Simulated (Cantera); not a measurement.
A perfectly stirred reactor is fed with C₂H₄ : O₂ : N₂ = 1 : 3.16 : 11.9 (molar parts), equivalence ratio 0.95, at 1650 Torr; it is adiabatic with a 700 K inlet, and is followed from long to short residence time, starting on the burning branch (τ in s: 0.055, 0.025, 0.012, 0.0054, 0.0025, 0.0011, 0.00052, 0.00024, 0.00011, 5.1e-05, 2.3e-05, 1.1e-05, 4.9e-06).

Detailed kinetics in Cantera: GRI-Mech 3.0 (53 species, 325 reactions). GRI-Mech 3.0 was tuned for natural gas; its chemistry of ethylene as a main component is partial and can be far from experiment.

Question: Predict: blow-out, bracketed by the residence times tried; x(C₂H₄) at τ = 55.0 ms; x(O₂) at τ = 55.0 ms; x(H₂O₂) at τ = 55.0 ms; x(CH₂) at τ = 55.0 ms; x(HCN) at τ = 55.0 ms; x(C₂H₄) at τ = 0.520 ms; x(O₂) at τ = 0.520 ms; x(H₂O₂) at τ = 0.520 ms; x(CH₂) at τ = 0.520 ms; x(HCN) at τ = 0.520 ms.

Answer: 
```
Quantity                                                                      Result
------------------------------------------------  ----------------------------------
blow-out, bracketed by the residence times tried  burning at 11.0 µs, out at 4.90 µs
x(C₂H₄) at τ = 55.0 ms                                                       4.18e-7
x(O₂) at τ = 55.0 ms                                                          0.0180
x(H₂O₂) at τ = 55.0 ms                                                       1.72e-7
x(CH₂) at τ = 55.0 ms                                                        4.36e-8
x(HCN) at τ = 55.0 ms                                                        1.56e-7
x(C₂H₄) at τ = 0.520 ms                                                      2.57e-5
x(O₂) at τ = 0.520 ms                                                         0.0275
x(H₂O₂) at τ = 0.520 ms                                                      1.96e-7
x(CH₂) at τ = 0.520 ms                                                       2.42e-6
x(HCN) at τ = 0.520 ms                                                       9.82e-7
```
